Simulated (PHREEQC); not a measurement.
0.059 g of hydrous ferric oxide (600 m²/g; 0.2 weak and 0.005 strong sites per Fe, Dzombak-Morel constants, diffuse double layer) in 1 kg of water with 0.05 mol/kgw of an inert sodium salt and 5.7e-06 mol CuSO4, 2.4e-06 mol NaH2PO4 and 5.3e-07 mol Na2SO4, at 25 °C; the pH is set by adding NaOH or the inert anion's acid. Oxygen alone is held at its pressure in air (log pO2 = -0.68). The system is closed to CO2. Precipitation was switched off in this run.

Equilibrium calculation in PHREEQC: ion-association model, wateq4f.dat.

Problem. Predict S sorbed (%) at pH = 3, 4, 6.5, 7.5, 8.5.

Solution. 
```json
[
 {"pH": "3", "S sorbed (%)": "98.1"},
 {"pH": "4", "S sorbed (%)": "96.7"},
 {"pH": "6.5", "S sorbed (%)": "10.5"},
 {"pH": "7.5", "S sorbed (%)": "0.3"},
 {"pH": "8.5", "S sorbed (%)": "0.0"}
]
```

H3PO4, which wateq4f.dat lacks, is added to it with the constant of phreeqc.dat. The database has no phosphate complexes of Cu. The database's constant for dissolved Cu(OH)2 is higher than later reviews accept. The oxide is taken as insoluble; below pH 4 it would dissolve.
